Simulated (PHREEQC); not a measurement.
# Copper plating or etch bath (model solution)

Make-up at 25 °C: 0.28 mol CuCl2, 0.17 mol H2SO4 and 0.11 mol FeCl3 per kg of water. Closed to the air; pH follows from the charge balance.

The numbers come from PHREEQC with the ion-association model, wateq4f.dat.

Problem. Give the saturation index SI = log(IAP/K) of Goethite (FeOOH), Hematite (Fe2O3), Chalcanthite (CuSO4:5H2O), Fe(OH)3(a) (Fe(OH)3), before anything precipitates. Which could form?

Solution. Goethite -0.06; Hematite +1.91; Chalcanthite -1.37; Fe(OH)3(a) -5.96. Supersaturated: Hematite. (pH 0.76.)

Ionic strength above about 0.7 mol/kgw puts this run outside the model's range.
